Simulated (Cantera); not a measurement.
Cantera with NASA thermochemical tables; ideal gases at 1 bar, condensed phases pure. Values are per mole of reaction as written; species without (g) are pure solids or liquids, kept so even where they would boil at 1 bar.

2 Cu + Cl₂(g) = 0.6667 Cu₃Cl₃(g), with ΔH° = -172.4 kJ and ΔS° = -3.0 J/K at 300 K.

**Question.** How far is the shortcut ΔG° ≈ ΔH°(300 K) − T·ΔS°(300 K) from the full temperature-dependent value at 350, 400, 450, 500, 550, 600, 650, 700, 750, 800 K?

**Answer.** 
```
T (K)  shortcut (kJ)  full (kJ)  difference (kJ)  difference in log10 K
-----  -------------  ---------  ---------------  ---------------------
350           -171.3     -171.3              0.0                   0.00
400           -171.2     -171.2              0.0                   0.00
450           -171.0     -171.0              0.0                   0.00
500           -170.9     -170.8              0.0                   0.00
550           -170.7     -170.7              0.0                   0.00
600           -170.6     -170.5             -0.1                   0.01
650           -170.4     -170.3             -0.1                   0.01
700           -170.3     -170.1             -0.2                   0.01
750           -170.1     -169.9             -0.2                   0.02
800           -170.0     -169.7             -0.3                   0.02
```
The shortcut ignores the heat-capacity change of the reaction.
